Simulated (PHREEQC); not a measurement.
4 g of hydrous ferric oxide (600 m²/g; 0.2 weak and 0.005 strong sites per Fe, Dzombak-Morel constants, diffuse double layer) in 1 kg of water with 0.05 mol/kgw of an inert sodium salt and 2e-05 mol ZnCl2 and 0.0025 mol CuCl2, at 25 °C; the pH is set by adding NaOH or the inert anion's acid. Oxygen alone is held at its pressure in air (log pO2 = -0.68). The system is closed to CO2. No solid was allowed to form.

The series has 13 steps of pH, from 3 to 9.

The numbers come from PHREEQC with the ion-association model, wateq4f.dat.

**Question.** Near which pH is half of the Zn sorbed, and on which side is more sorbed?

**Answer.** Near pH 6.2, with more sorbed at higher pH.

**Question.** Near which pH is half of the Cu sorbed, and on which side is more sorbed?

**Answer.** Near pH 4.6, with more sorbed at higher pH.

**Question.** At which pH does the surface charge pass through zero?

**Answer.** Near pH 8.8.

Along this series the solution becomes supersaturated in solids that the run did not let form, among them Tenorite. The database's constant for dissolved Cu(OH)2 is higher than later reviews accept. The oxide is taken as insoluble; below pH 4 it would dissolve.
